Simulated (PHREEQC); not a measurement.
# Acid rinse or clean

Solution (55 °C): 0.0099 mol/kgw H2SO4, 0.084 mol/kgw ZnSO4 and 0.0086 mol/kgw CuCl2. Closed to the air; pH follows from the charge balance.

Model: ion-association model, wateq4f.dat, run in PHREEQC.

Question: Give the saturation index SI = log(IAP/K) of Chalcanthite (CuSO4:5H2O), Cu(OH)2 (Cu(OH)2), Tenorite (CuO), Goslarite (ZnSO4:7H2O), before anything precipitates. Which could form?

Answer: Chalcanthite -2.32; Cu(OH)2 -5.87; Tenorite -4.85; Goslarite -2.20. All of them are undersaturated. (pH 2.27.)

Away from 25 °C the constants follow the database's enthalpies or fits; those with neither stay at their 25 °C values.

A positive SI says that a solid can form, not how fast.
